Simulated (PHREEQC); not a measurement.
PHREEQC input (ion-association model, wateq4f.dat):

```
SOLUTION 1
  temp 25
  units mol/kgw
  pH 7 charge
  S(6) 0.0074
  Ag 0.0148
  Cl 0.75
  Na 0.75
END
```

Output (species under 1e-10 mol/kgw left out):

```
Initial solution 1.

-----------------------------Solution composition------------------------------

	Elements           Molality       Moles

	Ag                1.480e-02   1.480e-02
	Cl                7.500e-01   7.500e-01
	Na                7.500e-01   7.500e-01
	S(6)              7.400e-03   7.400e-03

----------------------------Description of solution----------------------------

                                       pH  =   6.974      Charge balance
                                       pe  =   4.000
                        Activity of water  =   0.975
                 Ionic strength (mol/kgw)  =   7.806e-01
                       Mass of water (kg)  =   1.000e+00
                 Total alkalinity (eq/kg)  =  -7.193e-17
                       Temperature (°C)  =  25.00
                  Electrical balance (eq)  =  -5.553e-15
 Percent error, 100*(Cat-|An|)/(Cat+|An|)  =  -0.00
                               Iterations  =   9
                                  Total H  = 1.110124e+02
                                  Total O  = 5.553582e+01

----------------------------Distribution of species----------------------------

                                               Log       Log       Log    mole V
   Species          Molality    Activity  Molality  Activity     Gamma  cm³/mol

   OH-             1.538e-07   9.190e-08    -6.813    -7.037    -0.224     (0)
   H+              1.416e-07   1.062e-07    -6.849    -6.974    -0.125      0.00
   H2O             5.551e+01   9.750e-01     1.744    -0.011     0.000     18.07
Ag            1.480e-02
   AgCl4-3         8.702e-03   7.267e-04    -2.060    -3.139    -1.078     (0)
   AgCl3-2         3.071e-03   1.019e-03    -2.513    -2.992    -0.479     (0)
   AgCl2-          2.983e-03   2.264e-03    -2.525    -2.645    -0.120     (0)
   AgCl            4.401e-05   5.268e-05    -4.356    -4.278     0.078     (0)
   Ag+             8.673e-08   6.582e-08    -7.062    -7.182    -0.120     (0)
   AgSO4-          1.275e-09   9.678e-10    -8.894    -9.014    -0.120     (0)
Cl            7.500e-01
   Cl-             7.000e-01   4.298e-01    -0.155    -0.367    -0.212     (0)
   AgCl4-3         8.702e-03   7.267e-04    -2.060    -3.139    -1.078     (0)
   AgCl3-2         3.071e-03   1.019e-03    -2.513    -2.992    -0.479     (0)
   AgCl2-          2.983e-03   2.264e-03    -2.525    -2.645    -0.120     (0)
   AgCl            4.401e-05   5.268e-05    -4.356    -4.278     0.078     (0)
Na            7.500e-01
   Na+             7.470e-01   5.289e-01    -0.127    -0.277    -0.150     (0)
   NaSO4-          2.994e-03   1.999e-03    -2.524    -2.699    -0.176     (0)
S(6)          7.400e-03
   SO4-2           4.406e-03   7.541e-04    -2.356    -3.123    -0.767     (0)
   NaSO4-          2.994e-03   1.999e-03    -2.524    -2.699    -0.176     (0)
   HSO4-           1.221e-08   7.787e-09    -7.913    -8.109    -0.195     (0)
   AgSO4-          1.275e-09   9.678e-10    -8.894    -9.014    -0.120     (0)

------------------------------Saturation indices-------------------------------

  Phase               SI** log IAP   log K(298 K,   1 atm)

  Ag2O            -13.01     -0.43   12.58  Ag2O
  AgMetal           2.33    -11.18  -13.51  Ag
  Cerargyrite       2.20     -7.55   -9.75  AgCl
  H2(g)           -21.95    -25.10   -3.15  H2
  H2O(g)           -1.52     -0.01    1.51  H2O
  Halite           -2.23     -0.64    1.58  NaCl
  Mirabilite       -2.67     -3.79   -1.11  Na2SO4:10H2O
  O2(g)           -39.31    -42.21   -2.89  O2
  Thenardite       -3.50     -3.68   -0.18  Na2SO4

**For a gas, SI = log10(fugacity). Fugacity = pressure * phi / 1 atm.
  For ideal gases, phi = 1.
```

No solid was allowed to form. The solution is supersaturated, for example in Cerargyrite, so a real one may precipitate; this is no full list. The ionic strength is past about 0.7 mol/kgw, beyond the range of this activity model, so the values are rough. Rows of some solids may be left out of the saturation table. The pe isn't typed and stays at its default of 4, so the indices of metals, sulfur and redox gases mean little.
